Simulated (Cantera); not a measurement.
A perfectly stirred reactor is fed with C2H4 : O2 : N2 = 1 : 2 : 7.52 (molar parts), at 0.405 atm; it is adiabatic with a 325 K inlet, and is followed from long to short residence time, starting on the burning branch (τ in s: 0.16, 0.055, 0.018, 0.0061, 0.002, 0.00068, 0.00023, 7.6e-05, 2.6e-05).

Detailed kinetics in Cantera: GRI-Mech 3.0 (53 species, 325 reactions). GRI-Mech 3.0 was tuned for natural gas; its chemistry of ethylene as a main component is partial and can be far from experiment.

Question: Predict: blow-out, bracketed by the residence times tried; x(C2H4) at τ = 0.160 s; x(O2) at τ = 0.160 s; x(NO) at τ = 0.160 s; x(H2) at τ = 0.160 s; x(CH2O) at τ = 0.160 s; x(C2H4) at τ = 2.00 ms; x(O2) at τ = 2.00 ms; x(NO) at τ = 2.00 ms; x(H2) at τ = 2.00 ms; x(CH2O) at τ = 2.00 ms.

Answer: 
- blow-out, bracketed by the residence times tried = burning at 0.230 ms, out at 76.0 µs
- x(C2H4) at τ = 0.160 s = 2.12e-6
- x(O2) at τ = 0.160 s = 0.000124
- x(NO) at τ = 0.160 s = 0.000315
- x(H2) at τ = 0.160 s = 0.0517
- x(CH2O) at τ = 0.160 s = 4.22e-7
- x(C2H4) at τ = 2.00 ms = 7.68e-5
- x(O2) at τ = 2.00 ms = 0.00164
- x(NO) at τ = 2.00 ms = 0.000305
- x(H2) at τ = 2.00 ms = 0.0500
- x(CH2O) at τ = 2.00 ms = 8.43e-6
